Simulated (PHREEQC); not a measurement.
PHREEQC input (ion-association model, phreeqc.dat):

```
SOLUTION 1
  temp 25
  units mmol/kgw
  pH 7 charge
  F 16
  Cl 1.06
  Ca 0.53
END
```

Output (species under 1e-10 mol/kgw left out):

```
Initial solution 1.

-----------------------------Solution composition------------------------------

	Elements           Molality       Moles

	Ca                5.300e-04   5.300e-04
	Cl                1.060e-03   1.060e-03
	F                 1.600e-02   1.600e-02

----------------------------Description of solution----------------------------

                                       pH  =   2.525      Charge balance
                                       pe  =   4.000
    Specific Conductance (µS/cm,  25°C)  = 1354
                        Density (g/cm³)  =   0.99725
                               Volume (L)  =   1.00313
                        Activity of water  =   1.000
                 Ionic strength (mol/kgw)  =   4.786e-03
                       Mass of water (kg)  =   1.000e+00
                 Total alkalinity (eq/kg)  =  -1.600e-02
                       Temperature (°C)  =  25.00
                  Electrical balance (eq)  =  -1.852e-12
 Percent error, 100*(Cat-|An|)/(Cat+|An|)  =  -0.00
                               Iterations  =   7
                                  Total H  = 1.110284e+02
                                  Total O  = 5.550622e+01

----------------------------Distribution of species----------------------------

                                               Log       Log       Log    mole V
   Species          Molality    Activity  Molality  Activity     Gamma  cm³/mol

   H+              3.196e-03   2.988e-03    -2.495    -2.525    -0.029      0.00
   H2O             5.551e+01   9.996e-01     1.744    -0.000     0.000     18.07
Ca            5.300e-04
   Ca+2            5.300e-04   3.966e-04    -3.276    -3.402    -0.126    -18.02
Cl            1.060e-03
   Cl-             1.060e-03   9.835e-04    -2.975    -3.007    -0.033     18.11
F             1.600e-02
   HF              1.266e-02   1.267e-02    -1.898    -1.897     0.000     12.50
   F-              3.048e-03   2.827e-03    -2.516    -2.549    -0.033     -1.28
   HF2-            1.480e-04   1.374e-04    -3.830    -3.862    -0.032     22.10

------------------------------Saturation indices-------------------------------

  Phase               SI** log IAP   log K(298 K,   1 atm)

  Fluorite          2.10     -8.50  -10.60  CaF2
  H2(g)           -13.10    -16.20   -3.10  H2
  H2O(g)           -1.50     -0.00    1.50  H2O
  O2(g)           -57.09    -59.98   -2.89  O2

**For a gas, SI = log10(fugacity). Fugacity = pressure * phi / 1 atm.
  For ideal gases, phi = 1.
```

This is a speciation only: nothing precipitates in the calculation. Examples of supersaturated solids here: Fluorite. Others may be too. Complexes and solids missing from the database can't appear. Rows of some solids may be left out of the saturation table. The pe isn't typed and stays at its default of 4, so the indices of metals, sulfur and redox gases mean little.
